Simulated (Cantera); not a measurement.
Charge: 1 mol CHF3, 0.01 mol HCl, held at 1248 K and 36.0 Pa.

These are equilibrium values from Cantera (NASA tables, ideal gas, pure condensed phases), not measurements of a reactor. Gases not in the tables: C2F6 and larger saturated fluorocarbons. The numbers say what is thermodynamically allowed, not how fast it happens.

```csv
species,before,after
HF,0.664,0.663
CF4,0.329,0.331
HCl,0.00263,0.00623
Cl,0.00372,0.000213
CF2,1.38e-5,3.76e-8
Cl2,8.51e-5,5.24e-5
CClF3,8.53e-5,7.62e-5
"C(graphite), mol",0.501,0.500
```
Gas species are given as mole fractions.

Problem. Which change was made?
(A) temperature from 1248 K to 1025 K
(B) HCl from 0.01 to 0.43 mol
(C) pressure from 36.0 Pa to 12.0 Pa
(D) CHF3 replaced by C2F6

Solution. A, temperature from 1248 K to 1025 K
